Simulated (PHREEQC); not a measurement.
0.19 mol of Pyrite (FeS2) reacts with 1 kg of water holding 5.5 mmol/kgw CaCl2 at 25 °C by the database's rate law, with log area 0.6 (m² per mol), exponents 0.67, 0.5 (O2) and -0.11 (H+). O2 is buffered at 0.21 atm. CO2 from the air is kept out. Precipitation was switched off in this run.

Computed with PHREEQC (ion-association model, phreeqc.dat).

| time (s) | pH | dissolved Fe (mol/kgw) | dissolved S (mol/kgw) |
|---|---|---|---|
| 10000 | 5.08 | 3.14e-6 | 6.27e-6 |
| 15800 | ? | 4.75e-6 | 9.50e-6 |
| 25100 | 4.72 | 7.22e-6 | 1.44e-5 |
| 39800 | 4.55 | 1.10e-5 | 2.19e-5 |
| 63100 | 4.37 | 1.66e-5 | 3.33e-5 |
| 100000 | ? | 2.52e-5 | 5.05e-5 |
| 158000 | ? | 3.82e-5 | 7.64e-5 |
| 251000 | 3.87 | 5.81e-5 | 0.000116 |
| 398000 | 3.71 | 8.83e-5 | 0.000177 |
| 631000 | ? | 0.000134 | 0.000269 |
| 1000000 | 3.40 | 0.000204 | 0.000409 |
| 1580000 | ? | 0.000310 | 0.000620 |
| 2510000 | 3.12 | 0.000474 | 0.000948 |
| 3980000 | ? | 0.000724 | 0.00145 |
| 6310000 | ? | 0.00111 | 0.00221 |
| 1.00e7 | 2.74 | 0.00169 | 0.00339 |

Question: Some entries are withheld; supply them.

Answer: 
- 15800, pH: 4.90
- 100000, pH: 4.20
- 158000, pH: 4.04
- 631000, pH: 3.55
- 1580000, pH: 3.26
- 3980000, pH: 2.99
- 6310000, pH: 2.86

Along this series the solution becomes supersaturated in solids that the run did not let form, among them Fe(OH)3(a).
